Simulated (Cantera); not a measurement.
Titanium nitride, carbide and oxide coatings: Ti(OiPr)4 + N2 + H2

Feed: 1 mol Ti(OiPr)4, a varied amount of N2, 1.1 mol H2, equilibrated at 1500 Pa.

Cantera equilibrium calculation (NASA polynomials, part measured and part estimated; ideal gas, pure solids and liquids). Candidate condensed phases: C, C6H6, C7H8, C8H18, H2O, Ti, TiC, TiN, TiO, TiO2, Ti2O3, Ti3O5, Ti4O7; 139 gas species. The feed counts by its element totals alone. Mutual solubility and eutectic melting of coexisting phases are not modelled. TiN, TiC: taken at fixed stoichiometry. Condensed phases not in the tables: solid solutions among these carbides, nitrides and lower oxides. Kinetics and transport are ignored.

Question: Map the stable condensed phases over T = 1173, 1273, 1373, 1473, 1573, 1673, 1773, 1873, 1973, 2073, 2173, 2273 K and n(N2) in mol = 0.24, 0.47, 0.92, 1.8, 3.5, 6.8, 13, 26.

Answer: 
```
T in K \ n(N2) in mol
         0.24 0.47 0.92  1.8  3.5  6.8   13   26
   2273     A    A    A    A    A    A    A    A
   2173     A    A    A    A    A    A    A    A
   2073     A    A    A    A    A    A    A    A
   1973     A    A    A    A    A    A    A    A
   1873     A    A    A    A    A    A    A    A
   1773     A    A    A    A    A    A    A    A
   1673     A    A    A    A    A    A    A    A
   1573     A    A    A    A    A    A    A    A
   1473     A    A    A    A    A    A    B    B
   1373     A    A    A    B    B    B    B    B
   1273     C    C    B    B    B    B    B    B
   1173     D    E    E    B    B    B    B    B
```
A: C + TiC; B: C + TiN; C: C + TiC + TiN; D: C + Ti3O5; E: C + TiN + Ti3O5.
